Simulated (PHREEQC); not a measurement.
Make-up at 25 °C: 0.0077 mol CaCl2 and 0.22 mol Na2HPO4 per kg of water. Closed to the air; pH follows from the charge balance.

The numbers come from PHREEQC with the ion-association model, phreeqc.dat.

**Question.** Give the saturation index SI = log(IAP/K) of Halite (NaCl), Hydroxyapatite (Ca5(PO4)3OH), before anything precipitates. Which could form?

**Answer.** Halite -4.11; Hydroxyapatite +14.15. Supersaturated: Hydroxyapatite. (pH 8.38.)
